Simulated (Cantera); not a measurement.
A freely propagating, adiabatic, planar premixed flame of C2H4 : O2 : N2 = 1 : 2.73 : 10.3 (molar parts), equivalence ratio 1.1, unburnt at 650 K and 100.0 Torr; mixture-averaged transport, grid criteria slope 0.08 and curve 0.16, no radiation.

Detailed kinetics in Cantera: GRI-Mech 3.0 (53 species, 325 reactions). GRI-Mech 3.0 was tuned for natural gas; its chemistry of ethylene as a main component is partial and can be far from experiment. Burning velocities carry a grid error of a few per cent, more on coarse grids.

Task: What does this change do: O2 2.73 to 2.1 parts?

Result: 
```
quantity                    before     after
------------------------  --------  --------
laminar burning velocity  364 cm/s  258 cm/s
thermal thickness          1.60 mm   1.98 mm
peak x(O)                   0.0108   0.00198
peak x(CH2O)               0.00181   0.00189
```

Task: What does this change do: inlet temperature 650 to 525 K?

Result: 
```json
[
 {"quantity": "laminar burning velocity", "before": "364 cm/s", "after": "252 cm/s"},
 {"quantity": "thermal thickness", "before": "1.60 mm", "after": "1.61 mm"},
 {"quantity": "peak x(O)", "before": "0.0108", "after": "0.00979"},
 {"quantity": "peak x(CH2O)", "before": "0.00181", "after": "0.00168"}
]
```

Task: What does this change do: C2H4 1 to 1.3 parts?

Result: 
```tsv
quantity	before	after
laminar burning velocity	364 cm/s	341 cm/s
thermal thickness	1.60 mm	1.65 mm
peak x(O)	0.0108	0.00319
peak x(CH2O)	0.00181	0.00227
```
